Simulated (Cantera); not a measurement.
What does this Cantera script print?

```python
import numpy as np
import cantera as ct

gas_names = """
    C CCL CCLF3 CCL2 CCL2F2 CCL3 CCL3F CCL4 CF CF2 CF3 CF4 C2 C2CL2 C2CL4 C2CL6 C2F2 C2F4 C3 C4 C5 CL
    CLF CLF3 CL2 F F2
""".split()
cond_names = """
    C(gr)
""".split()


def load(file, names, dense=False):
    # The tables refer to 1 bar. Condensed volumes are neglected.
    table = {s.name: s for s in ct.Species.list_from_file(file)}
    out = []
    for n in names:
        d = dict(table[n].input_data)
        d["thermo"] = dict(d["thermo"], **{"reference-pressure": 1e5})
        if dense:
            d["equation-of-state"] = {"model": "constant-volume", "density": "1e6 g/cm^3"}
        out.append(ct.Species.from_dict(d))
    return out


gas = ct.Solution(thermo="ideal-gas", species=load("nasa_gas.yaml", gas_names))
cond = {s.name: ct.Solution(thermo="fixed-stoichiometry", species=[s], name=s.name)
        for s in load("nasa_condensed.yaml", cond_names, dense=True)}
atoms = {
    'CCl4': {'C': 1, 'CL': 4},
    'F2': {'F': 2},
}
top_T = {'C(gr)': 4500}  # K; cautious upper limits of use, not melting points


def equilibrate(T, P, feed):
    n = {}
    for name, mol in feed.items():
        for a, k in atoms[name].items():
            n[a] = n.get(a, 0.0) + k * mol
    gas.TPX = T, P, n
    mass = sum(n.values()) * gas.mean_molecular_weight
    gas.equilibrate("TP")
    valid = [c for c in cond.values() if c.min_temp <= T <= top_T.get(c.name, c.max_temp)]
    mix = ct.Mixture([(gas, mass / gas.mean_molecular_weight)] + [(c, 0.0) for c in valid])
    mix.T, mix.P = T, P
    mix.equilibrate("TP", solver="vcs", rtol=1e-11, max_steps=5000)
    return mix


results = []
feed = {'CCl4': 1, 'F2': 0.059}  # mol
P = 7  # Pa
for T in [2198, 2298, 2398, 2498, 2598, 2698, 2798, 2898, 2998, 3098]:
    mix = equilibrate(T, P, feed)
    results.append((T, P, feed, dict(zip(mix.species_names, mix.species_moles))))
    x = sorted(zip(gas.X, gas.species_names), reverse=True)
    print(f"T = {T:g} K  P = {P:g} Pa  gas = {mix.phase_moles(0):.4g} mol")
    print("   x: " + "  ".join(f"{s} {v:.3e}" for v, s in x if v > 1e-06))
    print("   condensed (mol): " + ("  ".join(f"{mix.phase(i).name} {mix.phase_moles(i):.4g}"
          for i in range(1, mix.n_phases) if mix.phase_moles(i) > 1e-12) or "none"))
```

Result:

```
T = 2198 K  P = 7 Pa  gas = 4.118 mol
   x: CL 9.713e-01  F 2.820e-02  CF 3.171e-04  CF2 6.930e-05  C3 3.314e-05  CL2 3.053e-05  C 2.105e-05  C2 2.892e-06  CLF 1.552e-06
   condensed (mol): C(gr) 0.9979
T = 2298 K  P = 7 Pa  gas = 4.119 mol
   x: CL 9.710e-01  F 2.812e-02  CF 4.652e-04  C3 2.302e-04  C 1.157e-04  CF2 2.917e-05  C2 2.044e-05  CL2 1.661e-05
   condensed (mol): C(gr) 0.9945
T = 2398 K  P = 7 Pa  gas = 4.126 mol
   x: CL 9.694e-01  F 2.791e-02  C3 1.354e-03  CF 6.566e-04  C 5.509e-04  C2 1.224e-04  CF2 1.304e-05  CL2 9.479e-06  C5 2.538e-06  CCL 1.728e-06
   condensed (mol): C(gr) 0.9771
T = 2498 K  P = 7 Pa  gas = 4.159 mol
   x: CL 9.618e-01  F 2.747e-02  C3 6.883e-03  C 2.313e-03  CF 8.915e-04  C2 6.340e-04  C5 2.031e-05  CF2 6.091e-06  CL2 5.583e-06  C4 4.237e-06  CCL 3.576e-06
   condensed (mol): C(gr) 0.895
T = 2598 K  P = 7 Pa  gas = 4.301 mol
   x: CL 9.301e-01  C3 3.074e-02  F 2.629e-02  C 8.689e-03  C2 2.886e-03  CF 1.146e-03  C5 1.380e-04  C4 2.790e-05  CCL 6.806e-06  CL2 3.248e-06  CF2 2.840e-06
   condensed (mol): C(gr) 0.5328
T = 2698 K  P = 7 Pa  gas = 4.53 mol
   x: CL 8.830e-01  C3 6.007e-02  F 2.492e-02  C 2.332e-02  C2 7.290e-03  CF 1.125e-03  C5 2.474e-04  C4 6.172e-05  CCL 9.524e-06  CL2 1.886e-06  CF2 1.076e-06
   condensed (mol): none
T = 2798 K  P = 7 Pa  gas = 4.602 mol
   x: CL 8.692e-01  C3 5.025e-02  C 4.468e-02  F 2.476e-02  C2 1.011e-02  CF 8.838e-04  C5 1.123e-04  C4 4.448e-05  CCL 1.029e-05  CL2 1.214e-06
   condensed (mol): none
T = 2898 K  P = 7 Pa  gas = 4.713 mol
   x: CL 8.486e-01  C 7.764e-02  C3 3.629e-02  F 2.437e-02  C2 1.233e-02  CF 6.629e-04  C5 4.139e-05  C4 2.658e-05  CCL 1.039e-05
   condensed (mol): none
T = 2998 K  P = 7 Pa  gas = 4.856 mol
   x: CL 8.237e-01  C 1.190e-01  F 2.384e-02  C3 2.050e-02  C2 1.243e-02  CF 4.601e-04  C4 1.154e-05  C5 1.047e-05  CCL 9.513e-06
   condensed (mol): none
T = 3098 K  P = 7 Pa  gas = 4.986 mol
   x: CL 8.022e-01  C 1.562e-01  F 2.338e-02  C2 9.706e-03  C3 8.199e-03  CF 2.880e-04  CCL 7.721e-06  C4 3.182e-06  C5 1.531e-06
   condensed (mol): none
```

Cantera equilibrium calculation (NASA polynomials, part measured and part estimated; ideal gas, pure solids and liquids). The tables' values for CCl are old estimates; treat these amounts as uncertain.
